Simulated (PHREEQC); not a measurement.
A solution holds 0.091 mol H3PO4 and 0.00012 mol HF per kg of water, at 25 °C. It is in equilibrium with CO2 at log p = -1 (atm). Otherwise closed; pH follows from the charge balance.

The numbers come from PHREEQC with the ion-association model, wateq4f.dat.

```json
{
  "pH": "1.67",
  "ionic_strength": "0.0244 mol/kgw",
  "total_alkalinity": "-91.1 meq/kg"
}
```

```
species  molality  activity   log γ
-------  --------  --------  ------
H3PO4      0.0666    0.0670   0.002
H+         0.0244    0.0215  -0.055
H2PO4-     0.0244    0.0211  -0.062
CO2       0.00338   0.00341   0.002
HF       0.000116  0.000116   0.002
F-        4.21e-6   3.60e-6  -0.068
HPO4-2    1.09e-7   6.10e-8  -0.254
HCO3-     8.11e-8   7.02e-8  -0.062
H2F2      3.51e-8   3.53e-8   0.002
HF2-      1.88e-9   1.61e-9  -0.068
```

Precipitation was switched off in this run. Species that the database lacks are ignored. H3PO4, which wateq4f.dat lacks, is added to it with the constant of phreeqc.dat.
